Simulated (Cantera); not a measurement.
A closed system holds: 1 mol C₂F₆, 0.15 mol F₂, 0.57 mol H₂, held at 7.50 Torr.

Cantera equilibrium calculation (NASA polynomials, part measured and part estimated; ideal gas, pure solids and liquids). Candidate condensed phases: C, C₆H₆, C₇H₈, C₈H₁₈; 95 gas species. The feed counts by its element totals alone. Gases not in the tables: C₂F₆ and larger saturated fluorocarbons. Equilibrium is a limit: real reactors are often held back by kinetics, nucleation or transport. All values below are at 2323 K.

Base state: CF₂ 0.328, HF 0.292, F 0.276, CF₄ 0.0886, CF₃ 0.00971, CF 0.00501, H 1.59e-5, C₂F₂ 1.55e-5 (mole fractions); condensed: C(graphite).

**Question.** What changes in the equilibrium state with this change: H₂ from 0.57 to 12 mol?

**Answer.** 
```csv
species,before,after
H₂,2.14e-8,0.519
HF,0.292,0.399
H,1.59e-5,0.0785
CF₂,0.328,2.54e-8
F,0.276,7.68e-5
CF₄,0.0886,<1e-9
CF₃,0.00971,<1e-9
C₂H₂ (acetylene),<1e-9,0.00252
"C(graphite), mol",0.315,1.92
```

**Question.** What changes in the equilibrium state with this change: H₂ from 0.57 to 0.15 mol?

**Answer.** 
| species | before | after |
|---|---|---|
| CF₂ | 0.328 | 0.426 |
| F | 0.276 | 0.315 |
| CF₄ | 0.0886 | 0.149 |
| HF | 0.292 | 0.0905 |
| CF₃ | 0.00971 | 0.0143 |
| H | 1.59e-5 | 4.34e-6 |
| C₂F₂ | 1.55e-5 | 2.01e-5 |
| C(graphite), mol | 0.315 | 0.0292 |

**Question.** What changes in the equilibrium state with this change: pressure from 7.50 Torr to 3.75 Torr?

**Answer.** 
```json
[
 {"species": "F", "before": "0.276", "after": "0.379"},
 {"species": "CF₂", "before": "0.328", "after": "0.309"},
 {"species": "HF", "before": "0.292", "after": "0.260"},
 {"species": "CF₄", "before": "0.0886", "after": "0.0391"},
 {"species": "CF₃", "before": "0.00971", "after": "0.00626"},
 {"species": "CF", "before": "0.00501", "after": "0.00687"},
 {"species": "H", "before": "1.59e-5", "after": "2.07e-5"},
 {"species": "C₂F₂", "before": "1.55e-5", "after": "1.46e-5"},
 {"species": "C(graphite), mol", "before": "0.315", "after": "0.420"}
]
```
